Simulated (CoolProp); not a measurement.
The fluid at 427.3 K and 0.215 MPa expands adiabatically to 0.0246 MPa with isentropic efficiency 0.8. The same conditions are run with several fluids, on thermodynamics alone (safety and materials aside).

The numbers come from the reference Helmholtz-energy equation of state of each fluid (propylene: Lemmon 2013; n-perfluoropentane: Gao 2022; nitrous oxide: Lemmon 2006; R1123: Akasaka 2020; vinyl chloride: Thol 2022) in CoolProp.

### Question
Rank propylene, n-perfluoropentane, nitrous oxide, R1123, vinyl chloride by work (kJ/kg), highest first.

### Answer
propylene (130), nitrous oxide (113), vinyl chloride (85.2), R1123 (67.1), n-perfluoropentane (20.4)

| fluid | final temperature (K) | final density (kg/m³) |
|---|---|---|
| propylene | 356.9 | 0.350 |
| n-perfluoropentane | 404.8 | 2.12 |
| nitrous oxide | 306.0 | 0.426 |
| R1123 | 358.3 | 0.678 |
| vinyl chloride | 341.5 | 0.543 |
